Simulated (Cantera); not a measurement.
A Cantera script and what it prints.

```python
import numpy as np
import cantera as ct

gas_names = """
    O3 TiCL4
""".split()
cond_names = """
    TiCL2(s) TiO2(ru) TiO2(L)
""".split()


def load(file, names, dense=False):
    # The tables refer to 1 bar. Condensed volumes are neglected.
    table = {s.name: s for s in ct.Species.list_from_file(file)}
    out = []
    for n in names:
        d = dict(table[n].input_data)
        d["thermo"] = dict(d["thermo"], **{"reference-pressure": 1e5})
        if dense:
            d["equation-of-state"] = {"model": "constant-volume", "density": "1e6 g/cm^3"}
        out.append(ct.Species.from_dict(d))
    return out


species = {s.name: s for s in load("nasa_gas.yaml", gas_names) + load("nasa_condensed.yaml", cond_names)}
# Each term lists the table entries of one substance; the one whose range holds T is used.
reactions = {
    '6 TiCl2 + 2 O3(g) = 3 TiCl4(g) + 3 TiO2':
        [(-6, ['TiCL2(s)']), (-2, ['O3']), (3, ['TiCL4']), (3, ['TiO2(ru)', 'TiO2(L)'])],
}


def pick(names, T):
    return next(species[n] for n in names if species[n].thermo.min_temp <= T <= species[n].thermo.max_temp)


results = []
for label, terms in reactions.items():
    print(label)
    print("     T/K   dH/kJ  dS/(J/K)   dG/kJ   log10 K")
    for T in [425, 525, 625, 725, 825, 925, 1025, 1125, 1225]:
        used = [(nu, pick(names, T)) for nu, names in terms]
        dH = sum(nu * s.thermo.h(T) for nu, s in used) / 1e6
        dS = sum(nu * s.thermo.s(T) for nu, s in used) / 1e3
        dG = dH - T * dS / 1e3
        logK = -dG * 1e6 / (ct.gas_constant * T * np.log(10))
        results.append((label, T, dH, dS, dG, logK, [s.name for _, s in used]))
        print(f"{T:8g} {dH:8.1f} {dS:8.1f} {dG:8.1f} {logK:8.2f}")
```

Output:

```
6 TiCl2 + 2 O3(g) = 3 TiCl4(g) + 3 TiO2
     T/K   dH/kJ  dS/(J/K)   dG/kJ   log10 K
     425  -2319.7    199.1  -2404.3   295.50
     525  -2323.8    190.5  -2423.8   241.15
     625  -2328.4    182.4  -2442.4   204.12
     725  -2333.8    174.5  -2460.3   177.25
     825  -2340.0    166.5  -2477.3   156.85
     925  -2346.9    158.5  -2493.6   140.81
    1025  -2354.9    150.3  -2509.0   127.86
    1125  -2363.8    142.1  -2523.6   117.17
    1225  -2373.6    133.7  -2537.4   108.19
```

Standard-state values (1 bar) from the NASA 1993 polynomials, evaluated with Cantera. Condensed species are held in their standard states even where they would react or evaporate.
